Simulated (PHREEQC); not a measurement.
PHREEQC input (ion-association model, phreeqc.dat):

```
SOLUTION 1
  temp 25
  units mol/kgw
  pH 7 charge
  Cl 0.086
  S(6) 0.0374
  Zn 0.031
  Na 0.0128
END
```

Output (species under 1e-08 mol/kgw left out):

```
Initial solution 1.

-----------------------------Solution composition------------------------------

	Elements           Molality       Moles

	Cl                8.600e-02   8.600e-02
	Na                1.280e-02   1.280e-02
	S(6)              3.740e-02   3.740e-02
	Zn                3.100e-02   3.100e-02

----------------------------Description of solution----------------------------

                                       pH  =   1.281      Charge balance
                                       pe  =   4.000
    Specific Conductance (µS/cm,  25°C)  = 27416
                        Density (g/cm³)  =   1.00399
                               Volume (L)  =   1.00504
                        Activity of water  =   0.996
                 Ionic strength (mol/kgw)  =   1.598e-01
                       Mass of water (kg)  =   1.000e+00
                 Total alkalinity (eq/kg)  =  -8.600e-02
                       Temperature (°C)  =  25.00
                  Electrical balance (eq)  =   1.758e-13
 Percent error, 100*(Cat-|An|)/(Cat+|An|)  =   0.00
                               Iterations  =  10
                                  Total H  = 1.110984e+02
                                  Total O  = 5.565582e+01

----------------------------Distribution of species----------------------------

                                               Log       Log       Log    mole V
   Species          Molality    Activity  Molality  Activity     Gamma  cm³/mol

   H+              6.490e-02   5.233e-02    -1.188    -1.281    -0.093      0.00
   H2O             5.551e+01   9.962e-01     1.744    -0.002     0.000     18.07
Cl            8.600e-02
   Cl-             8.412e-02   6.159e-02    -1.075    -1.210    -0.135     18.42
   ZnCl+           1.701e-03   1.250e-03    -2.769    -2.903    -0.134    -14.25
   ZnCl2           7.773e-05   8.065e-05    -4.109    -4.093     0.016    102.03
   ZnCl3-          7.582e-06   5.573e-06    -5.120    -5.254    -0.134     16.09
   ZnCl4-2         5.345e-07   1.720e-07    -6.272    -6.764    -0.492    147.07
Na            1.280e-02
   Na+             1.260e-02   9.567e-03    -1.900    -2.019    -0.120     -0.99
   NaSO4-          1.980e-04   1.504e-04    -3.703    -3.823    -0.119     17.10
S(6)          3.740e-02
   HSO4-           2.110e-02   1.596e-02    -1.676    -1.797    -0.121     40.61
   SO4-2           9.891e-03   3.137e-03    -2.005    -2.503    -0.499     15.90
   ZnSO4           5.346e-03   5.547e-03    -2.272    -2.256     0.016     21.71
   Zn(SO4)2-2      4.319e-04   1.414e-04    -3.365    -3.849    -0.485    -10.56
   NaSO4-          1.980e-04   1.504e-04    -3.703    -3.823    -0.119     17.10
Zn            3.100e-02
   Zn+2            2.343e-02   7.543e-03    -1.630    -2.122    -0.492    -24.55
   ZnSO4           5.346e-03   5.547e-03    -2.272    -2.256     0.016     21.71
   ZnCl+           1.701e-03   1.250e-03    -2.769    -2.903    -0.134    -14.25
   Zn(SO4)2-2      4.319e-04   1.414e-04    -3.365    -3.849    -0.485    -10.56
   ZnCl2           7.773e-05   8.065e-05    -4.109    -4.093     0.016    102.03
   ZnCl3-          7.582e-06   5.573e-06    -5.120    -5.254    -0.134     16.09
   ZnCl4-2         5.345e-07   1.720e-07    -6.272    -6.764    -0.492    147.07

------------------------------Saturation indices-------------------------------

  Phase               SI** log IAP   log K(298 K,   1 atm)

  H2(g)           -10.61    -13.71   -3.10  H2
  H2O(g)           -1.50     -0.00    1.50  H2O
  Halite           -4.80     -3.23    1.57  NaCl
  O2(g)           -62.07    -64.96   -2.89  O2
  Zn(OH)2(e)      -11.06      0.44   11.50  Zn(OH)2

**For a gas, SI = log10(fugacity). Fugacity = pressure * phi / 1 atm.
  For ideal gases, phi = 1.
```

Precipitation was switched off in this run. Species that the database lacks are ignored. Rows of some solids may be left out of the saturation table. The pe isn't typed and stays at its default of 4, so the indices of metals, sulfur and redox gases mean little.
